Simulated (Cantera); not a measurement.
Cantera with NASA thermochemical tables; ideal gases at 1 bar, condensed phases pure. Values are per mole of reaction as written; species without (g) are pure solids or liquids, kept so even where they would boil at 1 bar. FeS: taken at fixed stoichiometry.

Between 423 and 923 K, where is each reaction favourable under standard conditions?
- Fe + CS₂(g) ⇌ FeS₂ + C
- FeS ⇌ S + Fe
- 2 FeS₂ ⇌ 2 FeS + S₂(g)


- Fe + CS₂(g) ⇌ FeS₂ + C: ΔG° is -201 kJ at 423 K and -99 kJ at 923 K; it stays negative (K > 1). ΔH° is -286 kJ and ΔS° -203 J/K at 923 K.
- FeS ⇌ S + Fe: ΔG° is 102 kJ at 423 K and 104 kJ at 923 K; it stays positive (K < 1). ΔH° is 102 kJ and ΔS° -2 J/K at 923 K.
- 2 FeS₂ ⇌ 2 FeS + S₂(g): ΔG° is 165 kJ at 423 K and 27 kJ at 923 K; it stays positive (K < 1). ΔH° is 283 kJ and ΔS° 277 J/K at 923 K.
